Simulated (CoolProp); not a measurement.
A simple Rankine cycle with acetone: condensing at 326.15 K, boiler at 0.33 MPa, turbine inlet 373.5 K, turbine efficiency 0.65, pump efficiency 0.7, no recuperator. Each further row changes one setting.

The numbers come from the reference Helmholtz-energy equation of state, Lemmon 2006 in CoolProp. It is a short technical equation, of lower accuracy than the large ones.

```tsv
case	thermal efficiency (%)	net work (kJ/kg)	heat in (kJ/kg)	turbine exit temperature (K)	volume ratio over the turbine
as stated	6.8	38.3	561	337.5	3.48
turbine inlet 393.5 K	6.9	41.2	596	358.7	3.47
condensing temperature 318.15 K	8.0	46.4	578	330.4	4.58
boiler pressure 0.231 MPa	5.1	28.9	568	348.5	2.45
turbine efficiency 0.55	5.8	32.3	561	341.4	3.53
```
